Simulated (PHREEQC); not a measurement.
Part of a PHREEQC output (ion-association model, wateq4f.dat) (species under 1e-09 mol/kgw left out):

```
Initial solution 1.

-----------------------------Solution composition------------------------------

	Elements           Molality       Moles

	Cl                8.880e-02   8.880e-02
	Mg                4.400e-02   4.400e-02
	Ni                4.000e-04   4.000e-04
	S(6)              1.100e-03   1.100e-03

----------------------------Description of solution----------------------------

                                       pH  =   2.760      Charge balance
                                       pe  =   4.000
                        Activity of water  =   0.998
                 Ionic strength (mol/kgw)  =   1.335e-01
                       Mass of water (kg)  =   1.000e+00
                 Total alkalinity (eq/kg)  =  -2.200e-03
                       Temperature (°C)  =  50.00
                  Electrical balance (eq)  =  -1.426e-14
 Percent error, 100*(Cat-|An|)/(Cat+|An|)  =  -0.00
                               Iterations  =   7
                                  Total H  = 1.110146e+02
                                  Total O  = 5.551062e+01

----------------------------Distribution of species----------------------------

                                               Log       Log       Log    mole V
   Species          Molality    Activity  Molality  Activity     Gamma  cm³/mol

   H+              2.155e-03   1.738e-03    -2.667    -2.760    -0.093      0.00
   H2O             5.551e+01   9.977e-01     1.744    -0.001     0.000     18.23
Cl            8.880e-02
   Cl-             8.877e-02   6.505e-02    -1.052    -1.187    -0.135     (0)
   NiCl+           2.585e-05   1.954e-05    -4.587    -4.709    -0.122     (0)
   NiCl2           4.475e-06   4.614e-06    -5.349    -5.336     0.013     (0)
Mg            4.400e-02
   Mg+2            4.329e-02   1.566e-02    -1.364    -1.805    -0.442     (0)
   MgSO4           7.104e-04   7.326e-04    -3.148    -3.135     0.013     (0)
Ni            4.000e-04
   Ni+2            3.666e-04   1.196e-04    -3.436    -3.922    -0.487     (0)
   NiCl+           2.585e-05   1.954e-05    -4.587    -4.709    -0.122     (0)
   NiCl2           4.475e-06   4.614e-06    -5.349    -5.336     0.013     (0)
   NiSO4           3.037e-06   3.132e-06    -5.517    -5.504     0.013     (0)
S(6)          1.100e-03
   MgSO4           7.104e-04   7.326e-04    -3.148    -3.135     0.013     (0)
   SO4-2           3.414e-04   1.102e-04    -3.467    -3.958    -0.491     (0)
   HSO4-           4.514e-05   3.375e-05    -4.345    -4.472    -0.126     (0)
   NiSO4           3.037e-06   3.132e-06    -5.517    -5.504     0.013     (0)

------------------------------Saturation indices-------------------------------

  Phase               SI** log IAP   log K(323 K,   1 atm)

  Brucite         -11.59      3.71   15.30  Mg(OH)2
  Bunsenite        -9.50      1.60   11.09  NiO
  Epsomite         -3.79     -5.77   -1.98  MgSO4:7H2O
  H2(g)           -13.52    -16.77   -3.25  H2
  H2O(g)           -0.91     -0.00    0.91  H2O
  Morenosite       -5.69     -7.89   -2.19  NiSO4:7H2O
  Ni(OH)2         -10.93      1.60   12.53  Ni(OH)2
  Ni4(OH)6SO4     -35.09     -3.09   32.00  Ni4(OH)6SO4
  O2(g)           -48.37    -51.40   -3.03  O2
  Retgersite       -5.91     -7.89   -1.98  NiSO4:6H2O

**For a gas, SI = log10(fugacity). Fugacity = pressure * phi / 1 atm.
  For ideal gases, phi = 1.
```

Q: What share of the Ni does its main species hold, and what mean charge does dissolved Ni carry?

A: Ni+2 holds 92 % of the Ni; over all its species the charge per Ni is 1.90.

No solid was allowed to form. Species that the database lacks are ignored. Away from 25 °C the constants follow the database's enthalpies or fits; those with neither stay at their 25 °C values. Rows of some solids may be left out of the saturation table. The pe isn't typed and stays at its default of 4, so the indices of metals, sulfur and redox gases mean little. Solids whose constants lack an enthalpy keep their 25 °C log K in the table.
